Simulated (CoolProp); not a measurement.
CHF3 (R23) at 322.35 K and 2.76 MPa flows at 0.11 m/s in a round tube of 50 mm bore and 45 µm roughness, fully developed (64/Re and Nu = 3.66 if laminar; Colebrook and Gnielinski if turbulent). Each further row changes one setting.

Computed with CoolProp (reference Helmholtz-energy equation of state, Penoncello 2003).

```
case               Reynolds number  Darcy friction factor  pressure drop (Pa/m)  heat-transfer coefficient (W/(m² K))  mass flow (kg/h)
-----------------  ---------------  ---------------------  --------------------  ------------------------------------  ----------------
as stated                    28700             (withheld)                 0.275                            (withheld)              68.1
velocity 0.22 m/s            57300                 0.0233            (withheld)                            (withheld)               136
diameter 100 mm              57300                 0.0219                 0.116                                  27.2        (withheld)
```

Q: Some entries are withheld; supply them.

A: 
- as stated, Darcy friction factor: 0.0259
- as stated, heat-transfer coefficient (W/(m² K)): 31.8
- velocity 0.22 m/s, pressure drop (Pa/m): 0.987
- velocity 0.22 m/s, heat-transfer coefficient (W/(m² K)): 58.0
- diameter 100 mm, mass flow (kg/h): 272

Viscosity comes from a separate model (Shan 2000). Thermal conductivity comes from a separate model (Shan 2000).
